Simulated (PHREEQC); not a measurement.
Solution A (150 mmol/kgw TMAH, 1.5 mmol/kgw H4SiO4 and 0.072 mmol/kgw CuSO4) is mixed with solution B (0.15 mol/kgw HF, 0.0074 mol/kgw NaF and 0.00013 mol/kgw NaCl) at 20 °C; shares are by mass of water, 1 kg in all. Oxygen is held at 0.21 atm. The system is closed to CO2. Nothing may precipitate in this run.

Model: ion-association model, wateq4f.dat, run in PHREEQC.

```
share of solution B     pH  SO4-2 (mol/kgw)  Cu(OH)4-2 (mol/kgw)  H2SiO4-2 (mol/kgw)  HF (mol/kgw)  H4SiO4 (mol/kgw)  F- (mol/kgw)
-------------------  -----  ---------------  -------------------  ------------------  ------------  ----------------  ------------
0                    13.20          7.20e-5              5.78e-5            0.000940             0           2.04e-7             0
0.1                  13.11          6.47e-5              4.82e-5            0.000769      1.20e-12           2.65e-7        0.0157
0.2                  12.99          5.74e-5              3.73e-5            0.000593      3.22e-12           3.72e-7        0.0314
0.35                 12.69          4.65e-5              1.69e-5            0.000313      1.15e-11           8.22e-7        0.0550
0.45                 12.20          3.93e-5              2.61e-6            0.000107      4.61e-11           2.78e-6        0.0707
0.55                  3.89          3.19e-5                    0                   0       0.00924          1.81e-11        0.0678
0.65                  3.26          2.43e-5                    0                   0        0.0305          2.19e-13        0.0510
0.8                   2.77          1.30e-5                    0                   0        0.0586          2.76e-14        0.0305
0.9                   2.48          5.98e-6                    0                   0        0.0750          1.32e-14        0.0196
1                     2.18                0                    0                   0        0.0892                 0        0.0111
```

Along this series the solution becomes supersaturated in solids that the run did not let form, among them Cu(OH)2, Brochantite. Complexes and solids missing from the database can't appear. (CH3)4N+ isn't in the database: it is added as a free cation with an ion size of 4 Å. wateq4f.dat counts part of the HF as a dimer, H2F2, which phreeqc.dat doesn't know; its constant is uncertain. SiF6-2 is the database's only silicon fluoride. The database's constant for dissolved Cu(OH)2 is higher than later reviews accept.
